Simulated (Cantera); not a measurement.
Cantera run:

```python
import numpy as np
import cantera as ct

gas_names = """
    H HO2 H2 H2O H2O2 O OH O2 O3 Si SiH SiH2 SiH3 SiH4 SiO SiO2 Si2 Si3
""".split()
cond_names = """
    H2O(s) H2O(L) Si(cr) Si(L) SiO2(Lqz) SiO2(hqz) SiO2(L)
""".split()


def load(file, names, dense=False):
    # The tables refer to 1 bar. Condensed volumes are neglected.
    table = {s.name: s for s in ct.Species.list_from_file(file)}
    out = []
    for n in names:
        d = dict(table[n].input_data)
        d["thermo"] = dict(d["thermo"], **{"reference-pressure": 1e5})
        if dense:
            d["equation-of-state"] = {"model": "constant-volume", "density": "1e6 g/cm^3"}
        out.append(ct.Species.from_dict(d))
    return out


gas = ct.Solution(thermo="ideal-gas", species=load("nasa_gas.yaml", gas_names))
cond = {s.name: ct.Solution(thermo="fixed-stoichiometry", species=[s], name=s.name)
        for s in load("nasa_condensed.yaml", cond_names, dense=True)}
atoms = {
    'Si': {'Si': 1},
    'H2O': {'H': 2, 'O': 1},
    'H2': {'H': 2},
    'O2': {'O': 2},
}
top_T = {}  # K; cautious upper limits of use, not melting points


def equilibrate(T, P, feed):
    n = {}
    for name, mol in feed.items():
        for a, k in atoms[name].items():
            n[a] = n.get(a, 0.0) + k * mol
    gas.TPX = T, P, n
    mass = sum(n.values()) * gas.mean_molecular_weight
    gas.equilibrate("TP")
    valid = [c for c in cond.values() if c.min_temp <= T <= top_T.get(c.name, c.max_temp)]
    mix = ct.Mixture([(gas, mass / gas.mean_molecular_weight)] + [(c, 0.0) for c in valid])
    mix.T, mix.P = T, P
    mix.equilibrate("TP", solver="vcs", rtol=1e-11, max_steps=5000)
    return mix


results = []
P = 10000  # Pa
for T in [1225, 1275, 1325, 1375, 1425, 1475, 1525, 1575, 1625, 1675, 1725]:
    for m in [27, 53, 79, 100, 130, 160, 180, 210]:
        feed = {'Si': 1, 'H2O': 0.01, 'H2': m, 'O2': 0.028}  # mol
        mix = equilibrate(T, P, feed)
        results.append((T, P, feed, dict(zip(mix.species_names, mix.species_moles))))

for T, P, feed, n in results:
    print(f"{T:7g} {feed['H2']:10.4g}  " + (" + ".join(c for c in cond_names if n.get(c, 0) > 1e-12) or "gas only"))
```

Result:

```
   1225         27  Si(cr) + SiO2(hqz)
   1225         53  Si(cr) + SiO2(hqz)
   1225         79  Si(cr) + SiO2(hqz)
   1225        100  Si(cr) + SiO2(hqz)
   1225        130  Si(cr) + SiO2(hqz)
   1225        160  Si(cr) + SiO2(hqz)
   1225        180  Si(cr) + SiO2(hqz)
   1225        210  Si(cr) + SiO2(hqz)
   1275         27  Si(cr) + SiO2(hqz)
   1275         53  Si(cr) + SiO2(hqz)
   1275         79  Si(cr) + SiO2(hqz)
   1275        100  Si(cr) + SiO2(hqz)
   1275        130  Si(cr) + SiO2(hqz)
   1275        160  Si(cr) + SiO2(hqz)
   1275        180  Si(cr) + SiO2(hqz)
   1275        210  Si(cr) + SiO2(hqz)
   1325         27  Si(cr) + SiO2(hqz)
   1325         53  Si(cr) + SiO2(hqz)
   1325         79  Si(cr) + SiO2(hqz)
   1325        100  Si(cr) + SiO2(hqz)
   1325        130  Si(cr) + SiO2(hqz)
   1325        160  Si(cr) + SiO2(hqz)
   1325        180  Si(cr) + SiO2(hqz)
   1325        210  Si(cr) + SiO2(hqz)
   1375         27  Si(cr) + SiO2(hqz)
   1375         53  Si(cr) + SiO2(hqz)
   1375         79  Si(cr) + SiO2(hqz)
   1375        100  Si(cr) + SiO2(hqz)
   1375        130  Si(cr) + SiO2(hqz)
   1375        160  Si(cr)
   1375        180  Si(cr)
   1375        210  Si(cr)
   1425         27  Si(cr) + SiO2(hqz)
   1425         53  Si(cr) + SiO2(hqz)
   1425         79  Si(cr)
   1425        100  Si(cr)
   1425        130  Si(cr)
   1425        160  Si(cr)
   1425        180  Si(cr)
   1425        210  Si(cr)
   1475         27  Si(cr)
   1475         53  Si(cr)
   1475         79  Si(cr)
   1475        100  Si(cr)
   1475        130  Si(cr)
   1475        160  Si(cr)
   1475        180  Si(cr)
   1475        210  Si(cr)
   1525         27  Si(cr)
   1525         53  Si(cr)
   1525         79  Si(cr)
   1525        100  Si(cr)
   1525        130  Si(cr)
   1525        160  Si(cr)
   1525        180  Si(cr)
   1525        210  Si(cr)
   1575         27  Si(cr)
   1575         53  Si(cr)
   1575         79  Si(cr)
   1575        100  Si(cr)
   1575        130  Si(cr)
   1575        160  Si(cr)
   1575        180  Si(cr)
   1575        210  Si(cr)
   1625         27  Si(cr)
   1625         53  Si(cr)
   1625         79  Si(cr)
   1625        100  Si(cr)
   1625        130  Si(cr)
   1625        160  Si(cr)
   1625        180  Si(cr)
   1625        210  Si(cr)
   1675         27  Si(cr)
   1675         53  Si(cr)
   1675         79  Si(cr)
   1675        100  Si(cr)
   1675        130  Si(cr)
   1675        160  Si(cr)
   1675        180  Si(cr)
   1675        210  Si(cr)
   1725         27  Si(L)
   1725         53  Si(L)
   1725         79  Si(L)
   1725        100  Si(L)
   1725        130  Si(L)
   1725        160  Si(L)
   1725        180  Si(L)
   1725        210  Si(L)
```

Cantera equilibrium calculation (NASA polynomials, part measured and part estimated; ideal gas, pure solids and liquids). Mutual solubility and eutectic melting of coexisting phases are not modelled. The tables hold silica as quartz up to 1696 K and as liquid above; real silica turns to tridymite and cristobalite and melts near 1996 K.
